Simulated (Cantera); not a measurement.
Input: 1 mol SiC, a varied amount of N2O, 6.7 mol H2, held at 100 Torr.

Cantera equilibrium calculation (NASA polynomials, part measured and part estimated; ideal gas, pure solids and liquids). Candidate condensed phases: C, C6H6, C7H8, C8H18, H2O, Si, SiC, SiO2, Si2N2O, Si3N4; 151 gas species. Mutual solubility and eutectic melting of coexisting phases are not modelled. Equilibrium is a limit: real reactors are often held back by kinetics, nucleation or transport.

Question: What condenses at these points (T in K, n(N2O) in mol): (1975, 0.23); (2050, 0.069); (1600, 0.12); (1375, 0.3); (1750, 0.23); (1825, 0.12)?

Answer: 
```json
[
 {"T (K)": "1975", "n(N2O) in mol": "0.23", "condensed phases": "SiC", "Si condensed (%)": "88.3"},
 {"T (K)": "2050", "n(N2O) in mol": "0.069", "condensed phases": "SiC", "Si condensed (%)": "96.3"},
 {"T (K)": "1600", "n(N2O) in mol": "0.12", "condensed phases": "SiC + Si2N2O", "Si condensed (%)": "99.8"},
 {"T (K)": "1375", "n(N2O) in mol": "0.3", "condensed phases": "C + SiC + Si2N2O", "Si condensed (%)": "100.0"},
 {"T (K)": "1750", "n(N2O) in mol": "0.23", "condensed phases": "SiC + Si2N2O", "Si condensed (%)": "95.0"},
 {"T (K)": "1825", "n(N2O) in mol": "0.12", "condensed phases": "SiC", "Si condensed (%)": "94.0"}
]
```
